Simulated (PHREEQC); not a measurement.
PHREEQC input (ion-association model, phreeqc.dat):

```
SOLUTION 1
  temp 93
  units mol/kgw
  pH 7 charge
  Cl 0.945
  Zn 0.46
  Na 0.025
  S(6) 0.00025
  Fe(2) 0.00025
END
```

Output:

```
Initial solution 1.

-----------------------------Solution composition------------------------------

	Elements           Molality       Moles

	Cl                9.450e-01   9.450e-01
	Fe(2)             2.500e-04   2.500e-04
	Na                2.500e-02   2.500e-02
	S(6)              2.500e-04   2.500e-04
	Zn                4.600e-01   4.600e-01

----------------------------Description of solution----------------------------

                                       pH  =   4.418      Charge balance
                                       pe  =   4.000
    Specific Conductance (µS/cm,  93°C)  = 79793
                        Density (g/cm³)  =   1.01142
                               Volume (L)  =   1.05217
                        Activity of water  =   0.985
                 Ionic strength (mol/kgw)  =   6.472e-01
                       Mass of water (kg)  =   1.000e+00
                 Total alkalinity (eq/kg)  =   4.236e-17
                       Temperature (°C)  =  93.00
                  Electrical balance (eq)  =   8.211e-17
 Percent error, 100*(Cat-|An|)/(Cat+|An|)  =   0.00
                               Iterations  =  10
                                  Total H  = 1.110125e+02
                                  Total O  = 5.550727e+01

----------------------------Distribution of species----------------------------

                                               Log       Log       Log    mole V
   Species          Molality    Activity  Molality  Activity     Gamma  cm³/mol

   H+              5.231e-05   3.818e-05    -4.281    -4.418    -0.137      0.00
   OH-             1.997e-08   1.144e-08    -7.700    -7.942    -0.242     -3.26
   H2O             5.551e+01   9.845e-01     1.744    -0.007     0.000     18.70
Cl            9.450e-01
   Cl-             4.261e-01   2.528e-01    -0.370    -0.597    -0.227     17.96
   ZnCl+           2.451e-01   1.456e-01    -0.611    -0.837    -0.226     15.87
   ZnCl2           4.149e-02   4.816e-02    -1.382    -1.317     0.065     34.63
   ZnCl3-          3.207e-02   1.905e-02    -1.494    -1.720    -0.226     14.96
   ZnCl4-2         2.363e-02   3.744e-03    -1.627    -2.427    -0.800    155.94
   FeCl+           2.149e-05   1.527e-05    -4.668    -4.816    -0.148     (0)
   ZnOHCl          3.463e-06   4.020e-06    -5.461    -5.396     0.065     (0)
Fe(2)         2.500e-04
   Fe+2            2.281e-04   4.374e-05    -3.642    -4.359    -0.717    -18.18
   FeCl+           2.149e-05   1.527e-05    -4.668    -4.816    -0.148     (0)
   FeSO4           3.631e-07   4.214e-07    -6.440    -6.375     0.065    -17.14
   FeOH+           3.542e-08   2.235e-08    -7.451    -7.651    -0.200     (0)
   FeHSO4+         3.235e-10   2.299e-10    -9.490    -9.638    -0.148     (0)
   Fe(OH)2         5.218e-13   6.056e-13   -12.283   -12.218     0.065     (0)
   Fe(OH)3-        1.584e-18   9.995e-19   -17.800   -18.000    -0.200     (0)
H(0)          1.024e-20
   H2              5.122e-21   5.945e-21   -20.291   -20.226     0.065     28.57
Na            2.500e-02
   Na+             2.500e-02   1.687e-02    -1.602    -1.773    -0.171      1.05
   NaSO4-          3.672e-06   2.364e-06    -5.435    -5.626    -0.191     16.22
   NaOH            1.662e-20   1.929e-20   -19.779   -19.715     0.065     (0)
O(0)          1.459e-34
   O2              7.295e-35   8.468e-35   -34.137   -34.072     0.065     33.65
S(6)          2.500e-04
   SO4-2           1.319e-04   1.968e-05    -3.880    -4.706    -0.826     19.40
   ZnSO4           1.134e-04   1.316e-04    -3.946    -3.881     0.065     16.20
   NaSO4-          3.672e-06   2.364e-06    -5.435    -5.626    -0.191     16.22
   HSO4-           6.151e-07   4.371e-07    -6.211    -6.359    -0.148     42.28
   FeSO4           3.631e-07   4.214e-07    -6.440    -6.375     0.065    -17.14
   Zn(SO4)2-2      5.390e-08   1.375e-08    -7.268    -7.862    -0.593     16.13
   FeHSO4+         3.235e-10   2.299e-10    -9.490    -9.638    -0.148     (0)
Zn            4.600e-01
   ZnCl+           2.451e-01   1.456e-01    -0.611    -0.837    -0.226     15.87
   Zn+2            1.175e-01   1.862e-02    -0.930    -1.730    -0.800    -26.69
   ZnCl2           4.149e-02   4.816e-02    -1.382    -1.317     0.065     34.63
   ZnCl3-          3.207e-02   1.905e-02    -1.494    -1.720    -0.226     14.96
   ZnCl4-2         2.363e-02   3.744e-03    -1.627    -2.427    -0.800    155.94
   ZnSO4           1.134e-04   1.316e-04    -3.946    -3.881     0.065     16.20
   ZnOH+           4.941e-05   3.511e-05    -4.306    -4.455    -0.148     (0)
   ZnOHCl          3.463e-06   4.020e-06    -5.461    -5.396     0.065     (0)
   Zn(SO4)2-2      5.390e-08   1.375e-08    -7.268    -7.862    -0.593     16.13
   Zn(OH)2         1.343e-10   1.559e-10    -9.872    -9.807     0.065     (0)
   Zn(OH)3-        1.789e-17   1.271e-17   -16.748   -16.896    -0.148     (0)
   Zn(OH)4-2       2.037e-25   5.194e-26   -24.691   -25.284    -0.593     (0)

------------------------------Saturation indices-------------------------------

  Phase               SI** log IAP   log K(366 K,   1 atm)

  H2(g)           -17.11    -20.23   -3.11  H2
  H2O(g)           -0.12     -0.01    0.12  H2O
  Halite           -3.98     -2.37    1.61  NaCl
  Melanterite      -7.44     -9.11   -1.68  FeSO4:7H2O
  O2(g)           -30.96    -34.07   -3.11  O2
  Zn(OH)2(e)       -4.41      7.09   11.50  Zn(OH)2

**For a gas, SI = log10(fugacity). Fugacity = pressure * phi / 1 atm.
  For ideal gases, phi = 1.
```

This is a speciation only: nothing precipitates in the calculation. At this temperature some constants are extrapolated from 25 °C, and those without enthalpy data are left unchanged. Rows of some solids may be left out of the saturation table. The pe isn't typed and stays at its default of 4, so the indices of metals, sulfur and redox gases mean little. The printed conductance leaves out ions that have no diffusion coefficient in the database. Solids whose constants lack an enthalpy keep their 25 °C log K in the table.
